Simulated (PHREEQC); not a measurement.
Solution (95 °C): 1.2 mmol/kgw NiCl2, 130 mmol/kgw NaCl and 36 mmol/kgw H2SO4. Closed to the air; pH follows from the charge balance.

Model: ion-association model, wateq4f.dat, run in PHREEQC.

Problem. Give the saturation index SI = log(IAP/K) of Halite (NaCl), Morenosite (NiSO4:7H2O), before anything precipitates. Which could form?

Solution. Halite -3.79; Morenosite -4.60. All of them are undersaturated. (pH 1.49.)

Away from 25 °C the constants follow the database's enthalpies or fits; those with neither stay at their 25 °C values.

A positive SI says that a solid can form, not how fast.
